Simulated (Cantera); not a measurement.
**Adiabatic ignition**

An adiabatic, constant-volume homogeneous reactor starts with CH₄ : C₂H₆ : O₂ : N₂ = 1 : 0.065 : 4.74 : 17.8 (molar parts), equivalence ratio 0.47, at 1550 K and 440000 Pa.

Model: GRI-Mech 3.0 (53 species, 325 reactions), integrated in Cantera.

```json
[
 {"t (s)": "5.00e-6", "T (K)": "1550", "P (bar)": "4.40", "x CH₄": "0.0423", "x C₂H₆": "0.00271", "x O₂": "0.201", "x O": "2.71e-7", "x H₂O₂": "5.48e-8", "x CH₂CO": "7.53e-10", "x HCO": "2.69e-10"},
 {"t (s)": "1.25e-5", "T (K)": "1549", "P (bar)": "4.40", "x CH₄": "0.0422", "x C₂H₆": "0.00264", "x O₂": "0.201", "x O": "9.28e-7", "x H₂O₂": "3.47e-7", "x CH₂CO": "4.96e-8", "x HCO": "4.85e-9"},
 {"t (s)": "3.13e-5", "T (K)": "1555", "P (bar)": "4.42", "x CH₄": "0.0410", "x C₂H₆": "0.00244", "x O₂": "0.200", "x O": "3.78e-6", "x H₂O₂": "2.11e-6", "x CH₂CO": "4.62e-6", "x HCO": "1.43e-7"},
 {"t (s)": "7.83e-5", "T (K)": "2577", "P (bar)": "7.42", "x CH₄": "<1e-12", "x C₂H₆": "<1e-12", "x O₂": "0.104", "x O": "0.00608", "x H₂O₂": "5.50e-7", "x CH₂CO": "<1e-12", "x HCO": "7.66e-9"},
 {"t (s)": "0.000196", "T (K)": "2655", "P (bar)": "7.60", "x CH₄": "<1e-12", "x C₂H₆": "<1e-12", "x O₂": "0.103", "x O": "0.00348", "x H₂O₂": "7.28e-7", "x CH₂CO": "<1e-12", "x HCO": "2.05e-9"},
 {"t (s)": "0.000490", "T (K)": "2648", "P (bar)": "7.58", "x CH₄": "<1e-12", "x C₂H₆": "<1e-12", "x O₂": "0.101", "x O": "0.00336", "x H₂O₂": "7.14e-7", "x CH₂CO": "<1e-12", "x HCO": "1.95e-9"},
 {"t (s)": "0.00122", "T (K)": "2636", "P (bar)": "7.55", "x CH₄": "<1e-12", "x C₂H₆": "<1e-12", "x O₂": "0.0985", "x O": "0.00315", "x H₂O₂": "6.89e-7", "x CH₂CO": "<1e-12", "x HCO": "1.79e-9"},
 {"t (s)": "0.00306", "T (K)": "2625", "P (bar)": "7.51", "x CH₄": "<1e-12", "x C₂H₆": "<1e-12", "x O₂": "0.0958", "x O": "0.00296", "x H₂O₂": "6.65e-7", "x CH₂CO": "<1e-12", "x HCO": "1.65e-9"},
 {"t (s)": "0.00766", "T (K)": "2622", "P (bar)": "7.50", "x CH₄": "<1e-12", "x C₂H₆": "<1e-12", "x O₂": "0.0950", "x O": "0.00290", "x H₂O₂": "6.57e-7", "x CH₂CO": "<1e-12", "x HCO": "1.61e-9"},
 {"t (s)": "0.0192", "T (K)": "2621", "P (bar)": "7.50", "x CH₄": "<1e-12", "x C₂H₆": "<1e-12", "x O₂": "0.0950", "x O": "0.00290", "x H₂O₂": "6.57e-7", "x CH₂CO": "<1e-12", "x HCO": "1.61e-9"},
 {"t (s)": "0.0479", "T (K)": "2621", "P (bar)": "7.50", "x CH₄": "<1e-12", "x C₂H₆": "<1e-12", "x O₂": "0.0950", "x O": "0.00290", "x H₂O₂": "6.57e-7", "x CH₂CO": "<1e-12", "x HCO": "1.61e-9"},
 {"t (s)": "0.120", "T (K)": "2621", "P (bar)": "7.50", "x CH₄": "<1e-12", "x C₂H₆": "<1e-12", "x O₂": "0.0950", "x O": "0.00290", "x H₂O₂": "6.57e-7", "x CH₂CO": "<1e-12", "x HCO": "1.61e-9"},
 {"t (s)": "0.300", "T (K)": "2621", "P (bar)": "7.50", "x CH₄": "<1e-12", "x C₂H₆": "<1e-12", "x O₂": "0.0950", "x O": "0.00290", "x H₂O₂": "6.57e-7", "x CH₂CO": "<1e-12", "x HCO": "1.61e-9"}
]
```
x: mole fraction; the columns are a selection and need not sum to one.

```json
{
 "time_of_steepest_temperature_rise": "68.1 µs",
 "temperature at 0.300 s": "2621 K",
 "equilibrium_temperature": "2621 K",
 "x(CH₄) at 0.300 s": "<1e-12 (gas-phase equilibrium <1e-12)",
 "x(C₂H₆) at 0.300 s": "<1e-12 (gas-phase equilibrium <1e-12)",
 "x(O₂) at 0.300 s": "0.0950 (gas-phase equilibrium 0.0950)"
}
```
